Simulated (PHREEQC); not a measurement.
PHREEQC input (Pitzer model, pitzer.dat):

```
SOLUTION 1
  temp 25
  pressure 100
  units mol/kgw
  pH 7 charge
  Br 5.23
  Li 4.3
  S(6) 0.4
  Mg 0.4
  K 0.93
END
```

Output (species under 1e-10 mol/kgw left out):

```
Initial solution 1.

-----------------------------Solution composition------------------------------

	Elements           Molality       Moles

	Br                5.230e+00   5.230e+00
	K                 9.300e-01   9.300e-01
	Li                4.300e+00   4.300e+00
	Mg                4.000e-01   4.000e-01
	S(6)              4.000e-01   4.000e-01

----------------------------Description of solution----------------------------

                                       pH  =   5.488      Charge balance
                                       pe  =   4.000
    Specific Conductance (µS/cm,  25°C)  = 200787
                        Density (g/cm³)  =   1.32738
                               Volume (L)  =   1.15434
                        Activity of water  =   0.698
                 Ionic strength (mol/kgw)  =   6.830e+00
                       Mass of water (kg)  =   1.000e+00
                 Total alkalinity (eq/kg)  =   8.861e-15
                       Temperature (°C)  =  25.00
                           Pressure (atm)  = 100.00
                  Electrical balance (eq)  =   1.113e-12
 Percent error, 100*(Cat-|An|)/(Cat+|An|)  =   0.00
                               Iterations  =  13
                         Gamma iterations  =   6
                      Osmotic coefficient  =   1.77473
                         Density of water  =   1.00148
                                  Total H  = 1.110124e+02
                                  Total O  = 5.710622e+01

----------------------------Distribution of species----------------------------

                                                    MacInnes  MacInnes
                                MacInnes       Log       Log       Log    mole V
   Species          Molality    Activity  Molality  Activity     Gamma  cm³/mol

   H+              2.135e-07   3.252e-06    -6.671    -5.488     1.183      0.00
   OH-             3.717e-08   2.279e-09    -7.430    -8.642    -1.212      6.07
   H2O             5.551e+01   6.977e-01     1.744    -0.156     0.000     17.99
Br            5.230e+00
   Br-             5.230e+00   4.438e+00     0.719     0.647    -0.071     26.31
K             9.300e-01
   K+              9.300e-01   2.001e+00    -0.032     0.301     0.333     12.80
Li            4.300e+00
   Li+             4.300e+00   4.499e+01     0.633     1.653     1.020      0.41
Mg            4.000e-01
   Mg+2            4.000e-01   1.095e+01    -0.398     1.039     1.437    -16.66
   MgOH+           3.704e-06   3.666e-06    -5.431    -5.436    -0.004     (0)
S(6)          4.000e-01
   SO4-2           4.000e-01   1.523e-03    -0.398    -2.817    -2.419     28.13
   HSO4-           3.528e-06   4.462e-07    -5.453    -6.350    -0.898     41.85

------------------------------Saturation indices-------------------------------

  Phase               SI** log IAP   log K(298 K, 100 atm)

  Arcanite         -0.36     -2.21   -1.86  K2SO4
  Brucite          -5.42    -16.25  -10.83  Mg(OH)2
  Epsomite         -1.04     -2.87   -1.83  MgSO4:7H2O
  H2O(g)           -1.63     -0.16    1.47  H2O
  Hexahydrite      -1.17     -2.72   -1.55  MgSO4:6H2O
  Kieserite        -1.71     -1.93   -0.22  MgSO4:H2O
  Leonhardite      -1.37     -2.40   -1.03  MgSO4:4H2O
  Leonite          -0.40     -4.62   -4.22  K2Mg(SO4)2:4H2O
  Misenite        -38.91    -50.24  -11.33  K8H6(SO4)7
  Pentahydrite     -1.10     -2.56   -1.46  MgSO4:5H2O
  Schoenite        -0.30     -4.93   -4.63  K2Mg(SO4)2:6H2O

**For a gas, SI = log10(fugacity). Fugacity = pressure * phi / 1 atm.
  For ideal gases, phi = 1.
```

No solid was allowed to form. Complexes and solids missing from the database can't appear. Under pressure, the constants of complexes without a molar volume in the database are unreliable. Rows of some solids may be left out of the saturation table. The pe isn't typed and stays at its default of 4, so the indices of metals, sulfur and redox gases mean little. Solids without a molar volume get a wrong pressure term in the table.
